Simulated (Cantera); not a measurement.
Cantera run, input and output.

```python
import numpy as np
import cantera as ct

gas = ct.Solution("gri30.yaml")
gas.TPX = 725, 950000, {'C2H6': 1, 'O2': 4.38, 'N2': 16.4}
inlet = ct.Reservoir(gas, clone=True)
gas.equilibrate("HP")  # start burning
reactor = ct.IdealGasConstPressureReactor(gas, energy="on", clone=False)
exhaust = ct.Reservoir(gas, clone=True)
tau = [0.22, 0.09, 0.037, 0.015, 0.0063, 0.0026, 0.0011, 0.00044, 0.00018, 7.4e-05, 3e-05, 1.2e-05][0]
for a, b in ((inlet, reactor), (reactor, exhaust)):
    ct.MassFlowController(a, b, mdot=lambda t: reactor.mass / tau)
net = ct.ReactorNet([reactor])
show = ['C2H6', 'O2', 'CH2CO', 'OH', 'HCO']

rows = []
print(f"{'tau/s':>10s}{'T/K':>9s}" + "".join(f"{s:>11s}" for s in show))
for tau in [0.22, 0.09, 0.037, 0.015, 0.0063, 0.0026, 0.0011, 0.00044, 0.00018, 7.4e-05, 3e-05, 1.2e-05]:
    net.initial_time = 0.0
    net.advance(30 * tau)
    before = gas.X
    net.advance(40 * tau)
    drift = np.max(np.abs(gas.X - before) / (gas.X + 1e-9))
    rows.append([gas.T, *gas[show].X, drift])
    print(f"{tau:10.3e}{gas.T:9.1f}" + "".join(f"{x:11.3e}" for x in gas[show].X))
```

Result:

```
     tau/s      T/K       C2H6         O2      CH2CO         OH        HCO
 2.200e-01   2339.7  1.185e-08  3.662e-02  7.775e-09  3.595e-03  1.112e-09
 9.000e-02   2340.9  2.872e-08  3.698e-02  1.899e-08  3.627e-03  2.206e-09
 3.700e-02   2342.7  6.885e-08  3.756e-02  4.615e-08  3.684e-03  4.874e-09
 1.500e-02   2344.3  1.665e-07  3.829e-02  1.141e-07  3.774e-03  1.155e-08
 6.300e-03   2344.1  3.877e-07  3.896e-02  2.742e-07  3.904e-03  2.705e-08
 2.600e-03   2340.2  9.127e-07  3.958e-02  6.788e-07  4.128e-03  6.484e-08
 1.100e-03   2330.1  2.065e-06  4.024e-02  1.660e-06  4.516e-03  1.515e-07
 4.400e-04   2309.0  4.794e-06  4.127e-02  4.297e-06  5.182e-03  3.749e-07
 1.800e-04   2274.5  1.064e-05  4.288e-02  1.049e-05  6.020e-03  9.190e-07
 7.400e-05   2224.1  2.346e-05  4.536e-02  2.397e-05  6.815e-03  2.287e-06
 3.000e-05   2152.3  5.500e-05  4.944e-02  5.310e-05  7.201e-03  5.865e-06
 1.200e-05   2039.9  1.623e-04  5.770e-02  1.321e-04  6.265e-03  1.554e-05
```

Detailed kinetics in Cantera: GRI-Mech 3.0 (53 species, 325 reactions).
